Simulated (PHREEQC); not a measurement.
PHREEQC input (Pitzer model, pitzer.dat):

```
SOLUTION 1
  temp 25
  units mol/kgw
  pH 7 charge
  S(6) 1.044
  Mg 4.2
  K 0.088
  Cl 6.4
END
```

Output (species under 1e-12 mol/kgw left out):

```
Initial solution 1.

-----------------------------Solution composition------------------------------

	Elements           Molality       Moles

	Cl                6.400e+00   6.400e+00
	K                 8.800e-02   8.800e-02
	Mg                4.200e+00   4.200e+00
	S(6)              1.044e+00   1.044e+00

----------------------------Description of solution----------------------------

                                       pH  =   4.253      Charge balance
                                       pe  =   4.000
    Specific Conductance (µS/cm,  25°C)  = 101927
                        Density (g/cm³)  =   1.28920
                               Volume (L)  =   1.11132
                        Activity of water  =   0.602
                 Ionic strength (mol/kgw)  =   1.373e+01
                       Mass of water (kg)  =   1.000e+00
                 Total alkalinity (eq/kg)  =   1.794e-15
                       Temperature (°C)  =  25.00
                  Electrical balance (eq)  =   1.308e-12
 Percent error, 100*(Cat-|An|)/(Cat+|An|)  =   0.00
                               Iterations  =  17
                         Gamma iterations  =   7
                      Osmotic coefficient  =   2.39850
                         Density of water  =   0.99704
                                  Total H  = 1.110124e+02
                                  Total O  = 5.968222e+01

----------------------------Distribution of species----------------------------

                                                    MacInnes  MacInnes
                                MacInnes       Log       Log       Log    mole V
   Species          Molality    Activity  Molality  Activity     Gamma  cm³/mol

   H+              1.191e-06   5.584e-05    -5.924    -4.253     1.671      0.00
   OH-             9.399e-09   1.092e-10    -8.027    -9.962    -1.935     14.33
   H2O             5.551e+01   6.023e-01     1.744    -0.220     0.000     18.07
Cl            6.400e+00
   Cl-             6.400e+00   5.427e+00     0.806     0.735    -0.072     20.94
K             8.800e-02
   K+              8.800e-02   1.512e-01    -1.056    -0.820     0.235     15.46
Mg            4.200e+00
   Mg+2            4.200e+00   6.452e+02     0.623     2.810     2.186    -14.49
   MgOH+           5.137e-06   1.080e-05    -5.289    -4.966     0.323     (0)
S(6)          1.044e+00
   SO4-2           1.044e+00   1.150e-03     0.019    -2.939    -2.958     32.39
   HSO4-           3.956e-06   6.119e-06    -5.403    -5.213     0.189     42.56

------------------------------Saturation indices-------------------------------

  Phase               SI** log IAP   log K(298 K,   1 atm)

  Arcanite         -2.70     -4.58   -1.88  K2SO4
  Bischofite       -1.63      2.96    4.59  MgCl2:6H2O
  Brucite          -6.23    -17.11  -10.88  Mg(OH)2
  Carnallite       -1.55      2.87    4.42  KMgCl3:6H2O
  Epsomite          0.18     -1.67   -1.85  MgSO4:7H2O
  H2O(g)           -1.72     -0.22    1.50  H2O
  Hexahydrite       0.12     -1.45   -1.57  MgSO4:6H2O
  Kainite          -0.68     -0.88   -0.19  KMgClSO4:3H2O
  Kieserite        -0.08     -0.35   -0.27  MgSO4:H2O
  Leonhardite      -0.12     -1.01   -0.89  MgSO4:4H2O
  Leonite          -1.61     -5.59   -3.98  K2Mg(SO4)2:4H2O
  MgCl2_2H2O      -10.72      3.84   14.56  MgCl2:2H2O
  MgCl2_4H2O       -3.58      3.40    6.98  MgCl2:4H2O
  Misenite        -41.85    -52.66  -10.81  K8H6(SO4)7
  Pentahydrite      0.05     -1.23   -1.28  MgSO4:5H2O
  Schoenite        -1.70     -6.03   -4.33  K2Mg(SO4)2:6H2O
  Sylvite          -0.99     -0.09    0.90  KCl

**For a gas, SI = log10(fugacity). Fugacity = pressure * phi / 1 atm.
  For ideal gases, phi = 1.
```

No solid was allowed to form. The solution is supersaturated, for example in Epsomite, Hexahydrite, so a real one may precipitate; this is no full list. Rows of some solids may be left out of the saturation table. The pe isn't typed and stays at its default of 4, so the indices of metals, sulfur and redox gases mean little.
